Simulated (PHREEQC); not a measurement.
Make-up at 25 °C: 0.011 mol/kgw KF, 0.00038 mol/kgw Na2HPO4 and 0.00088 mol/kgw Ca(OH)2. Closed to the air; pH follows from the charge balance.

Computed with PHREEQC (ion-association model, wateq4f.dat).

```
quantity                       before     after
---------------------------  --------  --------
pH                              11.09     10.24
ionic strength (mol/kgw)       0.0132    0.0133
Ca+2 (mol/kgw)               0.000476  0.000474
CaOH+ (mol/kgw)               6.91e-6   9.67e-7
SI of Portlandite (Ca(OH)2)     -4.14     -3.76
```

Q: Which change was made?
(A) diluted 5-fold with water
(B) KF left out
(C) Na2HPO4 left out
(D) temperature from 25 to 55 °C
(E) Ca(OH)2 from 0.00088 to 0.000968 mol/kgw

A: D, temperature from 25 to 55 °C

This is a speciation only: nothing precipitates in the calculation. Some of these states are supersaturated (in Fluorite, Fluorapatite, for instance). H3PO4, which wateq4f.dat lacks, is added to it with the constant of phreeqc.dat. At this temperature some constants are extrapolated from 25 °C, and those without enthalpy data are left unchanged.
